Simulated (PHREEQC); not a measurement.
A made-up water analysis in mg/L, 25 °C, pH 3.02, pe 10.6: Na 51.8; K 9.37; Ca 37.9; Mg 24.3; Cl 53.1; S(6) as SO4 330; Zn 0.31; Pb 7.84; Li 0.0105; Al 1.23; F 0.0717.

Na is adjusted to close the charge balance.
Valence states are taken as typed.

All values are PHREEQC results (ion-association model, wateq4f.dat), not measurements.

**Question.** Give the saturation index SI = log(IAP/K) of Cotunnite (PbCl2), Epsomite (MgSO4:7H2O), Boehmite (AlOOH), Gypsum (CaSO4:2H2O), Matlockite (PbClF), Anglesite (PbSO4), before anything precipitates. Which could form?

**Answer.** Cotunnite -5.82; Epsomite -3.89; Boehmite -4.86; Gypsum -1.46; Matlockite -5.59; Anglesite +0.20. Supersaturated: Anglesite. (pH 3.02.)

Fluoro complexes past AlF4- and FeF3 are missing from the database.

A positive SI says that a solid can form, not how fast.
